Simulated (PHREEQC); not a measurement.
Part of a PHREEQC output (ion-association model, phreeqc.dat) (species under 1e-09 mol/kgw left out):

```
Initial solution 1.

-----------------------------Solution composition------------------------------

	Elements           Molality       Moles

	C(4)              1.100e-02   1.100e-02
	F                 1.643e-01   1.643e-01
	N(-3)             3.013e-02   3.013e-02
	Na                2.200e-02   2.200e-02
	P                 6.000e-03   6.000e-03
	Si                1.500e-02   1.500e-02

----------------------------Description of solution----------------------------

                                       pH  =   2.596      Charge balance
                                       pe  =   4.000
    Specific Conductance (µS/cm,  25°C)  = 4670
                        Density (g/cm³)  =   1.00029
                               Volume (L)  =   1.00542
                        Activity of water  =   0.997
                 Ionic strength (mol/kgw)  =   7.002e-02
                       Mass of water (kg)  =   1.000e+00
                 Total alkalinity (eq/kg)  =  -1.181e-01
                       Total CO2 (mol/kg)  =   1.100e-02
                       Temperature (°C)  =  25.00
                  Electrical balance (eq)  =  -4.648e-11
 Percent error, 100*(Cat-|An|)/(Cat+|An|)  =  -0.00
                               Iterations  =  18
                                  Total H  = 1.112031e+02
                                  Total O  = 5.555222e+01

----------------------------Distribution of species----------------------------

                                               Log       Log       Log    mole V
   Species          Molality    Activity  Molality  Activity     Gamma  cm³/mol

   H+              3.021e-03   2.538e-03    -2.520    -2.596    -0.076      0.00
   H2O             5.551e+01   9.973e-01     1.744    -0.001     0.000     18.07
C(4)          1.100e-02
   CO2             1.099e-02   1.117e-02    -1.959    -1.952     0.007     34.43
   HCO3-           2.412e-06   1.953e-06    -5.618    -5.709    -0.092     25.06
   (CO2)2          2.254e-06   2.291e-06    -5.647    -5.640     0.007     68.87
   NaHCO3          1.903e-08   1.934e-08    -7.721    -7.714     0.007      1.80
F             1.643e-01
   HF              5.043e-02   5.125e-02    -1.297    -1.290     0.007     12.50
   F-              1.709e-02   1.346e-02    -1.767    -1.871    -0.103     -1.10
   SiF6-2          1.500e-02   6.307e-03    -1.824    -2.200    -0.376     43.45
   HF2-            3.303e-03   2.648e-03    -2.481    -2.577    -0.096     22.28
   NaF             1.343e-04   1.365e-04    -3.872    -3.865     0.007      7.26
N(-3)         3.013e-02
   NH4+            3.013e-02   2.334e-02    -1.521    -1.632    -0.111     18.14
   NH3             5.157e-09   5.241e-09    -8.288    -8.281     0.007     24.42
Na            2.200e-02
   Na+             2.187e-02   1.761e-02    -1.660    -1.754    -0.094     -1.16
   NaF             1.343e-04   1.365e-04    -3.872    -3.865     0.007      7.26
   NaHCO3          1.903e-08   1.934e-08    -7.721    -7.714     0.007      1.80
   NaHPO4-         3.885e-09   3.144e-09    -8.411    -8.502    -0.092     38.55
P             6.000e-03
   H2PO4-          4.624e-03   3.742e-03    -2.335    -2.427    -0.092     33.51
   H3PO4           1.376e-03   1.398e-03    -2.861    -2.854     0.007     47.41
   HPO4-2          2.177e-07   9.155e-08    -6.662    -7.038    -0.376      7.59
   NaHPO4-         3.885e-09   3.144e-09    -8.411    -8.502    -0.092     38.55
Si            1.500e-02
   SiF6-2          1.500e-02   6.307e-03    -1.824    -2.200    -0.376     43.45

------------------------------Saturation indices-------------------------------

  Phase               SI** log IAP   log K(298 K,   1 atm)

  Chalcedony       -7.22    -10.78   -3.55  SiO2
  CO2(g)           -0.48     -1.95   -1.47  CO2
  H2(g)           -13.24    -16.34   -3.10  H2
  H2O(g)           -1.50     -0.00    1.50  H2O
  NH3(g)          -10.08     -8.28    1.80  NH3
  O2(g)           -56.81    -59.70   -2.89  O2
  Quartz           -6.80    -10.78   -3.98  SiO2
  SiO2(a)          -8.06    -10.78   -2.71  SiO2

**For a gas, SI = log10(fugacity). Fugacity = pressure * phi / 1 atm.
  For ideal gases, phi = 1.
```

Problem. What share of the F does its main species hold, and what mean charge does dissolved F carry?

Solution. SiF6-2 holds 55 % of the F; over all its species the charge per F is -0.31.

No solid was allowed to form. Carbamate, which ammonia and carbonate form, is missing from the database. SiF6-2 is the database's only silicon fluoride. Rows of some solids may be left out of the saturation table. The pe isn't typed and stays at its default of 4, so the indices of metals, sulfur and redox gases mean little. The printed conductance leaves out ions that have no diffusion coefficient in the database.
